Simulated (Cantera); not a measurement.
Source: NASA polynomial tables (part measured, part estimated), evaluated in Cantera. Values are per mole of reaction as written; species without (g) are pure solids or liquids, kept so even where they would boil at 1 bar. VN, VO: taken at fixed stoichiometry.

3 V₂O₃ + 2 VN ⇌ N₂O(g) + 8 VO, with ΔH° = 718.0 kJ and ΔS° = 163.5 J/K at 300 K.

**Question.** How far is the shortcut ΔG° ≈ ΔH°(300 K) − T·ΔS°(300 K) from the full temperature-dependent value at 1648, 1748, 1848, 1948, 2048, 2148, 2248 K?

**Answer.** 
| T (K) | shortcut (kJ) | full (kJ) | difference (kJ) | difference in log10 K | condensed phases |
|---|---|---|---|---|---|
| 1648 | 448.5 | 440.8 | 7.8 | -0.25 | V₂O₃(s), VN(s), VO(s) |
| 1748 | 432.2 | 422.6 | 9.5 | -0.28 | V₂O₃(s), VN(s), VO(s) |
| 1848 | 415.8 | 404.4 | 11.5 | -0.32 | V₂O₃(s), VN(s), VO(s) |
| 1948 | 399.5 | 385.9 | 13.6 | -0.36 | V₂O₃(s), VN(s), VO(s) |
| 2048 | 383.1 | 367.3 | 15.8 | -0.40 | V₂O₃(s), VN(s), VO(s) |
| 2148 | 366.7 | 330.8 | 36.0 | -0.87 | V₂O₃(s), VN(s), VO(l) |
| 2248 | 350.4 | 291.5 | 58.9 | -1.37 | V₂O₃(s), VN(s), VO(l) |
The shortcut ignores heat capacities and the phase changes listed.
